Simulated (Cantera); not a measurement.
Input: 1 mol CHF₃, 0.047 mol CH₄, equilibrated at 2002 °C and 60.0 Pa.

Method: chemical equilibrium by Gibbs-energy minimisation in Cantera with the NASA 1993 tables (ideal gas, pure condensed phases). Rates play no part.

| species | before | after |
|---|---|---|
| HF | 0.431 | 0.738 |
| H₂ | 1.20e-7 | 0.134 |
| H | 0.000120 | 0.127 |
| F | 0.474 | 0.000769 |
| CF₂ | 0.0862 | 2.26e-7 |
| CF₄ | 0.000664 | <1e-9 |
| C₂H₂ (acetylene) | <1e-9 | 0.000509 |
| CF₃ | 0.000392 | <1e-9 |
| C₂H | 1.93e-8 | 2.04e-5 |
| CF | 0.00720 | 1.17e-5 |
| C₃ | 1.75e-5 | 1.75e-5 |
| C(graphite), mol | 0.787 | 1.90 |
Gas species are given as mole fractions.

**Question.** Which change was made?
A) CH₄ from 0.047 to 0.9 mol
B) temperature from 2002 °C to 427 °C
C) pressure from 60.0 Pa to 2.50 Pa
D) temperature from 2002 °C to 2825 °C

**Answer.** A, CH₄ from 0.047 to 0.9 mol
